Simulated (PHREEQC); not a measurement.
Part of a PHREEQC output (ion-association model, phreeqc.dat) (species under 1e-09 mol/kgw left out):

```
Initial solution 1.

-----------------------------Solution composition------------------------------

	Elements           Molality       Moles

	Cl                2.900e-02   2.900e-02
	Mg                5.100e-04   5.100e-04
	S(6)              1.270e-03   1.270e-03
	Zn                7.600e-04   7.600e-04

----------------------------Description of solution----------------------------

                                       pH  =   1.619      Charge balance
                                       pe  =   4.000
    Specific Conductance (µS/cm,  75°C)  = 25260
                        Density (g/cm³)  =   0.97554
                               Volume (L)  =   1.02635
                        Activity of water  =   0.999
                 Ionic strength (mol/kgw)  =   3.159e-02
                       Mass of water (kg)  =   1.000e+00
                 Total alkalinity (eq/kg)  =  -2.900e-02
                       Temperature (°C)  =  75.00
                  Electrical balance (eq)  =  -6.585e-13
 Percent error, 100*(Cat-|An|)/(Cat+|An|)  =  -0.00
                               Iterations  =   9
                                  Total H  = 1.110414e+02
                                  Total O  = 5.551130e+01

----------------------------Distribution of species----------------------------

                                               Log       Log       Log    mole V
   Species          Molality    Activity  Molality  Activity     Gamma  cm³/mol

   H+              2.797e-02   2.407e-02    -1.553    -1.619    -0.065      0.00
   H2O             5.551e+01   9.990e-01     1.744    -0.000     0.000     18.48
Cl            2.900e-02
   Cl-             2.884e-02   2.389e-02    -1.540    -1.622    -0.082     17.79
   ZnCl+           1.499e-04   1.244e-04    -3.824    -3.905    -0.081     14.58
   ZnCl2           3.670e-06   3.697e-06    -5.435    -5.432     0.003     45.04
   ZnCl3-          1.544e-07   1.281e-07    -6.811    -6.892    -0.081     18.79
   ZnCl4-2         4.385e-09   2.153e-09    -8.358    -8.667    -0.309    148.06
Mg            5.100e-04
   Mg+2            4.920e-04   2.491e-04    -3.308    -3.604    -0.296    -23.24
   MgSO4           1.802e-05   1.815e-05    -4.744    -4.741     0.003      6.94
S(6)          1.270e-03
   HSO4-           1.032e-03   8.583e-04    -2.987    -3.066    -0.080     41.55
   SO4-2           2.106e-04   1.032e-04    -3.676    -3.987    -0.310     16.22
   MgSO4           1.802e-05   1.815e-05    -4.744    -4.741     0.003      6.94
   ZnSO4           9.778e-06   9.849e-06    -5.010    -5.007     0.003     17.05
   Zn(SO4)2-2      1.239e-08   5.939e-09    -7.907    -8.226    -0.319     12.19
Zn            7.600e-04
   Zn+2            5.964e-04   2.929e-04    -3.224    -3.533    -0.309    -27.73
   ZnCl+           1.499e-04   1.244e-04    -3.824    -3.905    -0.081     14.58
   ZnSO4           9.778e-06   9.849e-06    -5.010    -5.007     0.003     17.05
   ZnCl2           3.670e-06   3.697e-06    -5.435    -5.432     0.003     45.04
   ZnCl3-          1.544e-07   1.281e-07    -6.811    -6.892    -0.081     18.79
   Zn(SO4)2-2      1.239e-08   5.939e-09    -7.907    -8.226    -0.319     12.19
   ZnCl4-2         4.385e-09   2.153e-09    -8.358    -8.667    -0.309    148.06

------------------------------Saturation indices-------------------------------

  Phase               SI** log IAP   log K(348 K,   1 atm)

  H2(g)           -11.44    -14.57   -3.13  H2
  H2O(g)           -0.42     -0.00    0.42  H2O
  O2(g)           -46.32    -49.42   -3.10  O2
  Zn(OH)2(e)      -11.80     -0.30   11.50  Zn(OH)2

**For a gas, SI = log10(fugacity). Fugacity = pressure * phi / 1 atm.
  For ideal gases, phi = 1.
```

What share of the Zn does its main species hold, and what mean charge does dissolved Zn carry?

Zn+2 holds 78 % of the Zn; over all its species the charge per Zn is 1.77.

Precipitation was switched off in this run. Complexes and solids missing from the database can't appear. Away from 25 °C the constants follow the database's enthalpies or fits; those with neither stay at their 25 °C values. Rows of some solids may be left out of the saturation table. The pe isn't typed and stays at its default of 4, so the indices of metals, sulfur and redox gases mean little. Solids whose constants lack an enthalpy keep their 25 °C log K in the table.
